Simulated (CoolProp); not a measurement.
A single-stage vapour-compression cycle with the fluid: evaporating at 230.15 K (dew point), condensing at 286.15 K (bubble point), superheat 5 K, subcooling 8 K, compressor efficiency 0.85, no pressure losses. The same conditions are run with several fluids, on thermodynamics alone (safety and materials aside).

The numbers come from the reference Helmholtz-energy equation of state of each fluid (R125: Lemmon 2005; fluoroethane (R161): Wu 2012; isobutene: Lemmon 2005; R124: de Vries 1995; chlorine: Thol 2021; R1123: Akasaka 2020) in CoolProp.

| fluid | cooling COP | pressure ratio | discharge temperature (K) | refrigerating effect (kJ/kg) | volumetric capacity (kJ/m³) |
|---|---|---|---|---|---|
| R125 | 2.73 | 7.67 | 301.4 | 108 | 895 |
| fluoroethane (R161) | 2.93 | 8.38 | 339.0 | 338 | 668 |
| isobutene | 3.01 | 10.9 | 312.2 | 326 | 181 |
| R124 | 2.94 | 11.6 | 305.7 | 132 | 209 |
| chlorine | 2.82 | 8.26 | 421.3 | 249 | 614 |
| R1123 | 2.74 | 6.55 | 317.8 | 148 | 1580 |
